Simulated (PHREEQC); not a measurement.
PHREEQC input (ion-association model, wateq4f.dat):

```
SOLUTION 1
  temp 20
  units mol/kgw
  pH 7 charge
  Cl 0.1854
  K 0.1827
  Ba 0.0027
  Br 0.0027
END
```

Output:

```
Initial solution 1.

-----------------------------Solution composition------------------------------

	Elements           Molality       Moles

	Ba                2.700e-03   2.700e-03
	Br                2.700e-03   2.700e-03
	Cl                1.854e-01   1.854e-01
	K                 1.827e-01   1.827e-01

----------------------------Description of solution----------------------------

                                       pH  =   7.059      Charge balance
                                       pe  =   4.000
                        Activity of water  =   0.994
                 Ionic strength (mol/kgw)  =   1.908e-01
                       Mass of water (kg)  =   1.000e+00
                 Total alkalinity (eq/kg)  =  -2.012e-17
                       Temperature (°C)  =  20.00
                  Electrical balance (eq)  =   2.728e-13
 Percent error, 100*(Cat-|An|)/(Cat+|An|)  =   0.00
                               Iterations  =   4
                                  Total H  = 1.110124e+02
                                  Total O  = 5.550622e+01

----------------------------Distribution of species----------------------------

                                               Log       Log       Log    mole V
   Species          Molality    Activity  Molality  Activity     Gamma  cm³/mol

   H+              1.090e-07   8.724e-08    -6.963    -7.059    -0.097      0.00
   OH-             1.085e-07   7.733e-08    -6.964    -7.112    -0.147     (0)
   H2O             5.551e+01   9.937e-01     1.744    -0.003     0.000     18.05
Ba            2.700e-03
   Ba+2            2.700e-03   8.247e-04    -2.569    -3.084    -0.515     (0)
   BaOH+           4.282e-10   3.183e-10    -9.368    -9.497    -0.129     (0)
Br            2.700e-03
   Br-             2.700e-03   2.026e-03    -2.569    -2.693    -0.125     (0)
Cl            1.854e-01
   Cl-             1.854e-01   1.330e-01    -0.732    -0.876    -0.144     (0)
H(0)          1.085e-25
   H2              5.424e-26   5.667e-26   -25.266   -25.247     0.019     (0)
K             1.827e-01
   K+              1.827e-01   1.310e-01    -0.738    -0.883    -0.144     (0)
O(0)          0.000e+00
   O2              0.000e+00   0.000e+00   -43.553   -43.533     0.019     (0)

------------------------------Saturation indices-------------------------------

  Phase               SI** log IAP   log K(293 K,   1 atm)

  H2(g)           -22.12    -25.25   -3.13  H2
  H2O(g)           -1.64     -0.00    1.64  H2O
  O2(g)           -40.68    -43.53   -2.85  O2

**For a gas, SI = log10(fugacity). Fugacity = pressure * phi / 1 atm.
  For ideal gases, phi = 1.
```

This is a speciation only: nothing precipitates in the calculation. Rows of some solids may be left out of the saturation table. The pe isn't typed and stays at its default of 4, so the indices of metals, sulfur and redox gases mean little.
